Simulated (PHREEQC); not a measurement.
Part of a PHREEQC output (ion-association model, wateq4f.dat) (species under 1e-09 mol/kgw left out):

```
Initial solution 1.

-----------------------------Solution composition------------------------------

	Elements           Molality       Moles

	Cl                2.800e-03   2.800e-03
	K                 3.300e-02   3.300e-02
	N(5)              3.960e-02   3.960e-02
	Pb                1.400e-03   1.400e-03
	Zn                3.300e-03   3.300e-03

----------------------------Description of solution----------------------------

                                       pH  =   5.453      Charge balance
                                       pe  =   4.000
                        Activity of water  =   0.999
                 Ionic strength (mol/kgw)  =   4.640e-02
                       Mass of water (kg)  =   1.000e+00
                 Total alkalinity (eq/kg)  =   2.598e-14
                       Temperature (°C)  =  25.00
                  Electrical balance (eq)  =   7.531e-13
 Percent error, 100*(Cat-|An|)/(Cat+|An|)  =   0.00
                               Iterations  =   6
                                  Total H  = 1.110124e+02
                                  Total O  = 5.562502e+01

----------------------------Distribution of species----------------------------

                                               Log       Log       Log    mole V
   Species          Molality    Activity  Molality  Activity     Gamma  cm³/mol

   H+              4.115e-06   3.525e-06    -5.386    -5.453    -0.067      0.00
   OH-             3.473e-09   2.836e-09    -8.459    -8.547    -0.088     (0)
   H2O             5.551e+01   9.986e-01     1.744    -0.001     0.000     18.07
Cl            2.800e-03
   Cl-             2.735e-03   2.236e-03    -2.563    -2.650    -0.087     (0)
   PbCl+           5.315e-05   4.387e-05    -4.275    -4.358    -0.083     (0)
   ZnCl+           1.185e-05   9.726e-06    -4.926    -5.012    -0.086     (0)
   PbCl2           1.538e-07   1.555e-07    -6.813    -6.808     0.005     (0)
   ZnOHCl          3.353e-08   3.389e-08    -7.475    -7.470     0.005     (0)
   ZnCl2           2.253e-08   2.277e-08    -7.647    -7.643     0.005     (0)
K             3.300e-02
   K+              3.300e-02   2.699e-02    -1.481    -1.569    -0.087     (0)
N(5)          3.960e-02
   NO3-            3.932e-02   3.191e-02    -1.405    -1.496    -0.091     (0)
   PbNO3+          2.818e-04   2.326e-04    -3.550    -3.633    -0.083     (0)
Pb            1.400e-03
   Pb+2            1.061e-03   4.928e-04    -2.974    -3.307    -0.333     (0)
   PbNO3+          2.818e-04   2.326e-04    -3.550    -3.633    -0.083     (0)
   PbCl+           5.315e-05   4.387e-05    -4.275    -4.358    -0.083     (0)
   PbOH+           3.297e-06   2.722e-06    -5.482    -5.565    -0.083     (0)
   Pb2OH+3         1.687e-07   3.003e-08    -6.773    -7.522    -0.750     (0)
   PbCl2           1.538e-07   1.555e-07    -6.813    -6.808     0.005     (0)
Zn            3.300e-03
   Zn+2            3.287e-03   1.616e-03    -2.483    -2.792    -0.308     (0)
   ZnCl+           1.185e-05   9.726e-06    -4.926    -5.012    -0.086     (0)
   ZnOH+           6.079e-07   5.018e-07    -6.216    -6.299    -0.083     (0)
   ZnOHCl          3.353e-08   3.389e-08    -7.475    -7.470     0.005     (0)
   ZnCl2           2.253e-08   2.277e-08    -7.647    -7.643     0.005     (0)
   Zn(OH)2         1.615e-09   1.632e-09    -8.792    -8.787     0.005     (0)

------------------------------Saturation indices-------------------------------

  Phase               SI** log IAP   log K(298 K,   1 atm)

  Cotunnite        -3.84     -8.61   -4.77  PbCl2
  H2(g)           -18.91    -22.06   -3.15  H2
  H2O(g)           -1.51     -0.00    1.51  H2O
  Litharge         -5.12      7.60   12.72  PbO
  Massicot         -5.31      7.60   12.91  PbO
  Minium          -31.99     41.70   73.69  Pb3O4
  O2(g)           -45.38    -48.27   -2.89  O2
  Pb(OH)2          -0.55      7.60    8.15  Pb(OH)2
  Pb2O(OH)2       -11.01     15.19   26.20  PbO:Pb(OH)2
  Pb2O3           -26.94     34.10   61.04  Pb2O3
  PbMetal         -15.58    -11.31    4.27  Pb
  PbO:0.3H2O       -5.38      7.60   12.98  PbO:0.33H2O
  Plattnerite     -22.80     26.50   49.30  PbO2
  Zincite(c)       -3.03      8.11   11.14  ZnO
  Zn(NO3)2:6H2O    -9.23     -5.79    3.44  Zn(NO3)2:6H2O
  Zn(OH)2-a        -4.34      8.11   12.45  Zn(OH)2
  Zn(OH)2-b        -3.64      8.11   11.75  Zn(OH)2
  Zn(OH)2-c        -4.09      8.11   12.20  Zn(OH)2
  Zn(OH)2-e        -3.39      8.11   11.50  Zn(OH)2
  Zn(OH)2-g        -3.60      8.11   11.71  Zn(OH)2
  Zn2(OH)3Cl       -7.08      8.12   15.20  Zn2(OH)3Cl
  Zn5(OH)8Cl2     -14.14     24.36   38.50  Zn5(OH)8Cl2
  ZnCl2           -15.12     -8.09    7.03  ZnCl2
  ZnMetal         -36.55    -10.79   25.76  Zn
  ZnO(a)           -3.20      8.11   11.31  ZnO

**For a gas, SI = log10(fugacity). Fugacity = pressure * phi / 1 atm.
  For ideal gases, phi = 1.
```

### Question
What share of the Pb does its main species hold, and what mean charge does dissolved Pb carry?

### Answer
Pb+2 holds 76 % of the Pb; over all its species the charge per Pb is 1.76.

This is a speciation only: nothing precipitates in the calculation. Complexes and solids missing from the database can't appear. Rows of some solids may be left out of the saturation table. The pe isn't typed and stays at its default of 4, so the indices of metals, sulfur and redox gases mean little.
